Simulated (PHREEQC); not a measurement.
Part of a PHREEQC output (ion-association model, wateq4f.dat) (species under 1e-09 mol/kgw left out):

```
Initial solution 1.

-----------------------------Solution composition------------------------------

	Elements           Molality       Moles

	F                 1.570e-02   1.570e-02
	Na                8.600e-03   8.600e-03
	P                 9.000e-04   9.000e-04

----------------------------Description of solution----------------------------

                                       pH  =   3.212      Charge balance
                                       pe  =   4.000
                        Activity of water  =   1.000
                 Ionic strength (mol/kgw)  =   9.238e-03
                       Mass of water (kg)  =   1.000e+00
                 Total alkalinity (eq/kg)  =  -8.000e-03
                       Temperature (°C)  =  25.00
                  Electrical balance (eq)  =  -3.167e-18
 Percent error, 100*(Cat-|An|)/(Cat+|An|)  =  -0.00
                               Iterations  =   9
                                  Total H  = 1.110222e+02
                                  Total O  = 5.550982e+01

----------------------------Distribution of species----------------------------

                                               Log       Log       Log    mole V
   Species          Molality    Activity  Molality  Activity     Gamma  cm³/mol

   H+              6.709e-04   6.145e-04    -3.173    -3.212    -0.038      0.00
   H2O             5.551e+01   9.996e-01     1.744    -0.000     0.000     18.07
F             1.570e-02
   F-              8.192e-03   7.400e-03    -2.087    -2.131    -0.044     (0)
   HF              6.805e-03   6.819e-03    -2.167    -2.166     0.001     (0)
   HF2-            2.143e-04   1.936e-04    -3.669    -3.713    -0.044     (0)
   H2F2            1.209e-04   1.212e-04    -3.917    -3.917     0.001     (0)
   NaF             3.298e-05   3.305e-05    -4.482    -4.481     0.001     (0)
Na            8.600e-03
   Na+             8.567e-03   7.762e-03    -2.067    -2.110    -0.043     (0)
   NaF             3.298e-05   3.305e-05    -4.482    -4.481     0.001     (0)
   NaHPO4-         1.272e-09   1.155e-09    -8.896    -8.937    -0.042     (0)
P             9.000e-04
   H2PO4-          8.317e-04   7.552e-04    -3.080    -3.122    -0.042     (0)
   H3PO4           6.818e-05   6.833e-05    -4.166    -4.165     0.001     (0)
   HPO4-2          1.127e-07   7.631e-08    -6.948    -7.117    -0.169     (0)
   NaHPO4-         1.272e-09   1.155e-09    -8.896    -8.937    -0.042     (0)

------------------------------Saturation indices-------------------------------

  Phase               SI** log IAP   log K(298 K,   1 atm)

  H2(g)           -14.42    -17.57   -3.15  H2
  H2O(g)           -1.51     -0.00    1.51  H2O
  O2(g)           -54.34    -57.23   -2.89  O2

**For a gas, SI = log10(fugacity). Fugacity = pressure * phi / 1 atm.
  For ideal gases, phi = 1.
```

**Question.** What share of the F does its main species hold, and what mean charge does dissolved F carry?

**Answer.** F- holds 52 % of the F; over all its species the charge per F is -0.54.

Precipitation was switched off in this run. Complexes and solids missing from the database can't appear. H3PO4, which wateq4f.dat lacks, is added to it with the constant of phreeqc.dat. Rows of some solids may be left out of the saturation table. The pe isn't typed and stays at its default of 4, so the indices of metals, sulfur and redox gases mean little.
